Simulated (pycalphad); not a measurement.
Source of the numbers: pycalphad with the COST 507 light-alloy database (1999); pressure 1 atm. The data set is of 1999 and partly superseded. Amounts are mole fractions of atoms.

Problem. Give the equilibrium state of Mg-8.89Si-1.02Cu (at.%) at 525 K.

Solution. HCP_A3, fraction 0.703, with <0.01 Si, <0.01 Cu at.%; MG2SI, fraction 0.267, with 33.3 Si, no Cu at.%; CUMG2, fraction 0.031, with no Si, 33.3 Cu at.%.

Problem. Give the equilibrium state of Mg-8.89Si-1.02Cu (at.%) at 925 K.

Solution. LIQUID, fraction 0.774, with 1.8 Si, 1.3 Cu at.%; MG2SI, fraction 0.226, with 33.3 Si, no Cu at.%.

Database names, with the compositions (at.%) that they take in these runs: MG2SI: Mg 67 Si 33; CUMG2: Mg 67 Cu 33. HCP_A3 is hcp. An entry "none" or "no" means that the model of the phase leaves that element out.
